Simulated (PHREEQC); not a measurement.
Make-up at 20 °C: 0.00048 mol/kgw H3AsO3, 1.3 mol/kgw NaOH and 0.00041 mol/kgw K2HPO4. It is in equilibrium with CO2 at log p = 0 (atm). Otherwise closed; pH follows from the charge balance.

Equilibrium calculation in PHREEQC: ion-association model, wateq4f.dat.

Each row changes one thing in this solution. This is a speciation only: nothing precipitates in the calculation.

```tsv
case	pH	ionic strength (mol/kgw)	Na+ (mol/kgw)	HCO3- (mol/kgw)	NaHCO3 (mol/kgw)	CO2 (mol/kgw)	SI of Nahcolite (NaHCO3)	SI of Natron (Na2CO3:10H2O)
as made	7.63	1.06	1.06	1.02	0.224	0.0307	+0.30	-1.83
temperature from 20 to 25 °C	7.65	1.06	1.05	1.01	0.218	0.0267	+0.24	-1.97
K2HPO4 from 0.00041 to 0.0041 mol/kgw	7.63	1.07	1.05	1.02	0.224	0.0306	+0.30	-1.83
temperature from 20 to 70 °C	7.79	0.940	0.928	0.652	0.119	0.0115	-0.39	-3.47
K2HPO4 left out	7.63	1.06	1.06	1.02	0.224	0.0307	+0.30	-1.83
diluted 2-fold with water	7.38	0.572	0.570	0.563	0.0769	0.0343	-0.21	-2.78
H3AsO3 from 0.00048 to 0.000528 mol/kgw	7.63	1.06	1.06	1.02	0.224	0.0307	+0.30	-1.83
K2HPO4 from 0.00041 to 0.000205 mol/kgw	7.63	1.06	1.06	1.02	0.224	0.0307	+0.30	-1.83
```

The ionic strength passes 0.7 mol/kgw, the rough limit of the ion-association models, in as made; temperature from 20 to 25 °C; K2HPO4 from 0.00041 to 0.0041 mol/kgw; temperature from 20 to 70 °C; K2HPO4 left out; H3AsO3 from 0.00048 to 0.000528 mol/kgw; K2HPO4 from 0.00041 to 0.000205 mol/kgw. Some of these states are supersaturated (in Nahcolite, for instance). H3PO4, which wateq4f.dat lacks, is added to it with the constant of phreeqc.dat. At this temperature some constants are extrapolated from 25 °C, and those without enthalpy data are left unchanged.
